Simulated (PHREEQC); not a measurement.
PHREEQC input (Pitzer model, pitzer.dat):

```
SOLUTION 1
  temp 5
  units mol/kgw
  pH 7 charge
  C(4) 0.23
  Na 0.46
END
```

Output (species under 1e-10 mol/kgw left out):

```
Initial solution 1.

-----------------------------Solution composition------------------------------

	Elements           Molality       Moles

	C(4)              2.300e-01   2.300e-01
	Na                4.600e-01   4.600e-01

----------------------------Description of solution----------------------------

                                       pH  =  11.934      Charge balance
                                       pe  =   4.000
    Specific Conductance (µS/cm,   5°C)  = 18407
                        Density (g/cm³)  =   1.02609
                               Volume (L)  =   0.99837
                        Activity of water  =   0.990
                 Ionic strength (mol/kgw)  =   6.876e-01
                       Mass of water (kg)  =   1.000e+00
                 Total alkalinity (eq/kg)  =   4.600e-01
                       Total CO2 (mol/kg)  =   2.300e-01
                       Temperature (°C)  =   5.00
                  Electrical balance (eq)  =  -2.755e-12
 Percent error, 100*(Cat-|An|)/(Cat+|An|)  =  -0.00
                               Iterations  =  15
                         Gamma iterations  =   3
                      Osmotic coefficient  =   0.76630
                         Density of water  =   0.99996
                                  Total H  = 1.110172e+02
                                  Total O  = 5.619861e+01

----------------------------Distribution of species----------------------------

                                                    MacInnes  MacInnes
                                MacInnes       Log       Log       Log    mole V
   Species          Molality    Activity  Molality  Activity     Gamma  cm³/mol

   OH-             2.395e-03   1.587e-03    -2.621    -2.799    -0.179     -4.14
   H2O             5.551e+01   9.905e-01     1.744    -0.004     0.000     18.02
C(4)          2.300e-01
   CO3-2           2.276e-01   3.505e-02    -0.643    -1.455    -0.812     -3.98
   HCO3-           2.395e-03   1.497e-03    -2.621    -2.825    -0.204     24.61
   CO2             5.212e-09   5.636e-09    -8.283    -8.249     0.034     33.37
Na            4.600e-01
   Na+             4.600e-01   2.780e-01    -0.337    -0.556    -0.219     -1.75

------------------------------Saturation indices-------------------------------

  Phase               SI** log IAP   log K(278 K,   1 atm)

  CO2(g)           -7.06     -8.25   -1.19  CO2
  H2O(g)           -2.06     -0.00    2.06  H2O
  Nahcolite        -3.20    -13.95  -10.74  NaHCO3
  Natron           -1.78     -2.61   -0.82  Na2CO3:10H2O
  Trona            -5.14    -16.52  -11.38  Na3H(CO3)2:2H2O

**For a gas, SI = log10(fugacity). Fugacity = pressure * phi / 1 atm.
  For ideal gases, phi = 1.
```

No solid was allowed to form. Complexes and solids missing from the database can't appear. Constants without temperature data keep their 25 °C values here. Rows of some solids may be left out of the saturation table. The pe isn't typed and stays at its default of 4, so the indices of metals, sulfur and redox gases mean little. Solids whose constants lack an enthalpy keep their 25 °C log K in the table.
